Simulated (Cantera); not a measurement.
Standard-state values (1 bar) from the NASA 1993 polynomials, evaluated with Cantera. Values are per mole of reaction as written; species without (g) are pure solids or liquids, kept so even where they would boil at 1 bar.

BaO + 2 N(g) ⇌ Ba + N2O(g)

```
T (K)  ΔH° (kJ)  ΔS° (J/K)  ΔG° (kJ)  log10 K  condensed phases
-----  --------  ---------  --------  -------  ----------------
1200        [?]        [?]       [?]      [?]     BaO(s), Ba(l)
1350        [?]        [?]       [?]      [?]     BaO(s), Ba(l)
1500     -318.0     -106.8    -157.8     5.50     BaO(s), Ba(l)
1650     -318.5     -107.1    -141.8     4.49     BaO(s), Ba(l)
1800        [?]        [?]       [?]      [?]     BaO(s), Ba(l)
1950     -319.7     -107.8    -109.6     2.94     BaO(s), Ba(l)
2100     -320.4     -108.1     -93.4     2.32     BaO(s), Ba(l)
2250     -321.2     -108.5     -77.1     1.79     BaO(s), Ba(l)
2400     -380.7     -134.5     -57.9     1.26     BaO(l), Ba(l)
2550     -381.6     -134.9     -37.7     0.77     BaO(l), Ba(l)
```

Task: What belongs in the gaps?

Result: 
- 1200, ΔH° (kJ): -317.0
- 1200, ΔS° (J/K): -106.0
- 1200, ΔG° (kJ): -189.8
- 1200, log10 K: 8.26
- 1350, ΔH° (kJ): -317.5
- 1350, ΔS° (J/K): -106.4
- 1350, ΔG° (kJ): -173.8
- 1350, log10 K: 6.73
- 1800, ΔH° (kJ): -319.1
- 1800, ΔS° (J/K): -107.4
- 1800, ΔG° (kJ): -125.7
- 1800, log10 K: 3.65
